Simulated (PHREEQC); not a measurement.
Predominance of As at 25 °C: total As 7e-08 mol/kgw, F 0.04, in an inert sodium salt; pH is set by adding NaOH or an inert acid, and the ionic strength runs from 0.13 to 0.27 mol/kgw over the map. No CO2 enters from the air. The second axis is pe, inside the stability field of water, with full redox equilibrium. The run lets Arsenolite, As_native precipitate or redissolve, and no other solid.  Each point names the form that holds most of the As.

Model: ion-association model, wateq4f.dat, run in PHREEQC.

### Question
At pe = -10, how does the predominant form change with pH (grid from 11 to 13, step 1)?

### Answer
As_native (solid) at pH 11; H2AsO3- at pH 12; AsO4-3 at pH 13.

### Question
At pe = 17, how does the predominant form change with pH (grid from 1 to 3, step 1)?

### Answer
H3AsO4 (aq) at pH 1 to 2; H2AsO4- at pH 3.

Phases and species missing from the database can't appear, and slow reactions may keep a real system off this map.
